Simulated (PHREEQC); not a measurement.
Ca(OH)2 is added in steps, without added water, to 1 kg of water holding 0.0014 mol HBr and 0.00061 mol FeCl3, at 24 °C. Oxygen alone is held at its pressure in air (log pO2 = -0.68). The system is closed to CO2. Precipitation was switched off in this run.

Base run: PHREEQC, ion-association model, phreeqc.dat. Each further column changes one thing. The table gives Fe(OH)3 (mol/kgw).

```json
[
 {"Ca(OH)2 added (mol)": "0", "base": "3.56e-9", "Debye-Hückel limiting law": "3.52e-9", "database wateq4f.dat": "3.56e-9", "Davies equation for every ion": "3.57e-9", "all activity coefficients set to 1": "___"},
 {"Ca(OH)2 added (mol)": "0.00026", "base": "6.42e-9", "Debye-Hückel limiting law": "6.38e-9", "database wateq4f.dat": "6.42e-9", "Davies equation for every ion": "6.45e-9", "all activity coefficients set to 1": "___"},
 {"Ca(OH)2 added (mol)": "0.00065", "base": "2.15e-8", "Debye-Hückel limiting law": "2.16e-8", "database wateq4f.dat": "2.15e-8", "Davies equation for every ion": "2.17e-8", "all activity coefficients set to 1": "2.35e-8"},
 {"Ca(OH)2 added (mol)": "0.00104", "base": "1.66e-7", "Debye-Hückel limiting law": "1.68e-7", "database wateq4f.dat": "1.66e-7", "Davies equation for every ion": "1.67e-7", "all activity coefficients set to 1": "___"},
 {"Ca(OH)2 added (mol)": "0.0013", "base": "8.00e-6", "Debye-Hückel limiting law": "8.08e-6", "database wateq4f.dat": "8.00e-6", "Davies equation for every ion": "8.02e-6", "all activity coefficients set to 1": "___"},
 {"Ca(OH)2 added (mol)": "0.00156", "base": "0.000471", "Debye-Hückel limiting law": "0.000470", "database wateq4f.dat": "0.000471", "Davies equation for every ion": "0.000470", "all activity coefficients set to 1": "0.000474"},
 {"Ca(OH)2 added (mol)": "0.00195", "base": "5.37e-5", "Debye-Hückel limiting law": "5.36e-5", "database wateq4f.dat": "5.34e-5", "Davies equation for every ion": "5.36e-5", "all activity coefficients set to 1": "5.40e-5"},
 {"Ca(OH)2 added (mol)": "0.00234", "base": "7.84e-6", "Debye-Hückel limiting law": "7.81e-6", "database wateq4f.dat": "7.76e-6", "Davies equation for every ion": "7.81e-6", "all activity coefficients set to 1": "7.91e-6"},
 {"Ca(OH)2 added (mol)": "0.0026", "base": "4.91e-6", "Debye-Hückel limiting law": "4.89e-6", "database wateq4f.dat": "4.86e-6", "Davies equation for every ion": "4.88e-6", "all activity coefficients set to 1": "4.96e-6"}
]
```

**Question.** What belongs in the gaps?

**Answer.** 
- 0, all activity coefficients set to 1: 4.18e-9
- 0.00026, all activity coefficients set to 1: 7.38e-9
- 0.00104, all activity coefficients set to 1: 1.63e-7
- 0.0013, all activity coefficients set to 1: 7.46e-6

In at least one series the solution becomes supersaturated in solids that the run did not let form, among them Goethite. phreeqc.dat and wateq4f.dat share most of their constants, so their agreement is no independent check.
